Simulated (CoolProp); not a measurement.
Acetone at 456.74 K and 1.68 MPa is throttled through a valve to 0.473 MPa with no heat exchange. Each further row changes one setting.

Values from CoolProp's reference Helmholtz-energy equation of state, Lemmon 2006. It is a short technical equation, of lower accuracy than the large ones.

```tsv
case	temperature change (K)	final density (kg/m³)
as stated	-26.4	8.32
outlet pressure 0.142 MPa	-34.1	2.40
outlet pressure 0.615 MPa	-23.2	11.0
```
